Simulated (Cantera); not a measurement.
A Cantera script and its output.

```python
import numpy as np
import cantera as ct

gas = ct.Solution("gri30.yaml")
gas.TPX = 500, 100000, {'C2H6': 1, 'O2': 5.22, 'N2': 19.6}
inlet = ct.Reservoir(gas, clone=True)
gas.equilibrate("HP")  # start burning
reactor = ct.IdealGasConstPressureReactor(gas, energy="on", clone=False)
exhaust = ct.Reservoir(gas, clone=True)
tau = [0.025, 0.013, 0.0071, 0.0038, 0.002, 0.0011, 0.00058, 0.00031, 0.00016, 8.8e-05, 4.7e-05, 2.5e-05][0]
for a, b in ((inlet, reactor), (reactor, exhaust)):
    ct.MassFlowController(a, b, mdot=lambda t: reactor.mass / tau)
net = ct.ReactorNet([reactor])
show = ['C2H6', 'O2', 'H', 'CO', 'N2O']

rows = []
print(f"{'tau/s':>10s}{'T/K':>9s}" + "".join(f"{s:>11s}" for s in show))
for tau in [0.025, 0.013, 0.0071, 0.0038, 0.002, 0.0011, 0.00058, 0.00031, 0.00016, 8.8e-05, 4.7e-05, 2.5e-05]:
    net.initial_time = 0.0
    net.advance(30 * tau)
    before = gas.X
    net.advance(40 * tau)
    drift = np.max(np.abs(gas.X - before) / (gas.X + 1e-9))
    rows.append([gas.T, *gas[show].X, drift])
    print(f"{tau:10.3e}{gas.T:9.1f}" + "".join(f"{x:11.3e}" for x in gas[show].X))
```

It prints:

```
     tau/s      T/K       C2H6         O2          H         CO        N2O
 2.500e-02   1950.9  1.736e-06  6.530e-02  1.591e-04  1.831e-03  4.731e-07
 1.300e-02   1938.4  2.815e-06  6.553e-02  2.757e-04  2.634e-03  4.855e-07
 7.100e-03   1923.0  4.386e-06  6.586e-02  4.503e-04  3.640e-03  4.702e-07
 3.800e-03   1902.5  6.963e-06  6.637e-02  7.263e-04  5.000e-03  4.369e-07
 2.000e-03   1875.9  1.133e-05  6.712e-02  1.140e-03  6.810e-03  3.946e-07
 1.100e-03   1845.3  1.821e-05  6.813e-02  1.662e-03  8.980e-03  3.542e-07
 5.800e-04   1805.4  3.143e-05  6.972e-02  2.342e-03  1.205e-02  3.130e-07
 3.100e-04   1757.5  5.741e-05  7.221e-02  3.009e-03  1.632e-02  2.739e-07
 1.600e-04   1690.9  1.277e-04  7.707e-02  3.318e-03  2.364e-02  2.251e-07
 8.800e-05    500.0  3.873e-02  2.022e-01  1.113e-32  4.068e-16  9.405e-22
 4.700e-05    500.0  3.873e-02  2.022e-01 -3.937e-34  3.034e-19  7.014e-25
 2.500e-05    500.0  3.873e-02  2.022e-01  6.551e-36  1.917e-20  4.431e-26
```

Model: GRI-Mech 3.0 (53 species, 325 reactions), integrated in Cantera.
